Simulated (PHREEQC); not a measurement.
Part of a PHREEQC output (Pitzer model, pitzer.dat) (species under 1e-09 mol/kgw left out):

```
Initial solution 1.

-----------------------------Solution composition------------------------------

	Elements           Molality       Moles

	C(4)              1.100e-01   1.100e-01
	K                 1.700e-04   1.700e-04
	Na                1.100e-01   1.100e-01

----------------------------Description of solution----------------------------

                                       pH  =   8.065      Charge balance
                                       pe  =   4.000
    Specific Conductance (µS/cm,  25°C)  = 8637
                        Density (g/cm³)  =   1.00361
                               Volume (L)  =   1.00559
                        Activity of water  =   0.996
                 Ionic strength (mol/kgw)  =   1.121e-01
                       Mass of water (kg)  =   1.000e+00
                 Total alkalinity (eq/kg)  =   1.102e-01
                       Total CO2 (mol/kg)  =   1.100e-01
                       Temperature (°C)  =  25.00
                  Electrical balance (eq)  =  -9.641e-13
 Percent error, 100*(Cat-|An|)/(Cat+|An|)  =  -0.00
                               Iterations  =  11
                         Gamma iterations  =   3
                      Osmotic coefficient  =   0.91976
                         Density of water  =   0.99704
                                  Total H  = 1.111188e+02
                                  Total O  = 5.583449e+01

----------------------------Distribution of species----------------------------

                                                    MacInnes  MacInnes
                                MacInnes       Log       Log       Log    mole V
   Species          Molality    Activity  Molality  Activity     Gamma  cm³/mol

   OH-             1.552e-06   1.171e-06    -5.809    -5.932    -0.122     -3.70
   H+              1.346e-08   8.614e-09    -7.871    -8.065    -0.194      0.00
   H2O             5.551e+01   9.964e-01     1.744    -0.002     0.000     18.07
C(4)          1.100e-01
   HCO3-           1.064e-01   9.271e-02    -0.973    -1.033    -0.060     25.22
   CO3-2           1.895e-03   4.928e-04    -2.722    -3.307    -0.585     -2.55
   CO2             1.727e-03   1.760e-03    -2.763    -2.755     0.008     34.43
K             1.700e-04
   K+              1.700e-04   1.126e-04    -3.770    -3.949    -0.179      9.25
Na            1.100e-01
   Na+             1.100e-01   8.504e-02    -0.959    -1.070    -0.112     -1.07

------------------------------Saturation indices-------------------------------

  Phase               SI** log IAP   log K(298 K,   1 atm)

  CO2(g)           -1.29     -2.75   -1.47  CO2
  H2O(g)           -1.50     -0.00    1.50  H2O
  Kalicinite       -5.38    -15.32   -9.94  KHCO3
  Nahcolite        -1.70    -12.44  -10.74  NaHCO3
  Natron           -4.64     -5.46   -0.82  Na2CO3:10H2O
  Trona            -6.51    -17.89  -11.38  Na3H(CO3)2:2H2O

**For a gas, SI = log10(fugacity). Fugacity = pressure * phi / 1 atm.
  For ideal gases, phi = 1.
```

Question: What share of the C does its main species hold, and what mean charge does dissolved C carry?

Answer: HCO3- holds 97 % of the C; over all its species the charge per C is -1.00.

Precipitation was switched off in this run. Rows of some solids may be left out of the saturation table. The pe isn't typed and stays at its default of 4, so the indices of metals, sulfur and redox gases mean little.
